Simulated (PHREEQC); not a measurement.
0.05 g of hydrous ferric oxide (600 m²/g; 0.2 weak and 0.005 strong sites per Fe, Dzombak-Morel constants, diffuse double layer) in 1 kg of water with 0.3 mol/kgw of an inert sodium salt and 4.3e-05 mol/kgw CdCl2 and 3.2e-05 mol/kgw MgCl2, at 25 °C; the pH is set by adding NaOH or the inert anion's acid. Oxygen is held at 0.21 atm. The system is closed to CO2. No solid was allowed to form.

Base run: PHREEQC, ion-association model, wateq4f.dat. Each further column changes one thing. The table gives Cd sorbed (%).

| pH | base | no electrostatic term (-no_edl) | background salt from 0.3 to 0.03 mol/kgw | oxide from 0.05 to 0.25 g/kgw | 0.00052 mol/kgw ZnCl2 added |
|---|---|---|---|---|---|
| 4 | 0.0 | 0.0 | 0.0 | 0.0 | 0.0 |
| 5 | 0.1 | 0.1 | 0.1 | 0.4 | 0.1 |
| 5.5 | 0.6 | 1.0 | 0.7 | 3.1 | 0.1 |
| 6.5 | 6.1 | 7.7 | 6.2 | 28.5 | 0.6 |
| 7.5 | 25.0 | 43.4 | 27.9 | 72.3 | 1.7 |
| 8.5 | 76.7 | 86.2 | 80.0 | 98.8 | 2.9 |
| 9 | 89.7 | 92.1 | 91.6 | 99.8 | 7.9 |
| 10 | 95.4 | 93.1 | 95.6 | 100.0 | 64.8 |

 In at least one series the solution becomes supersaturated in solids that the run did not let form, among them Cd(OH)2.
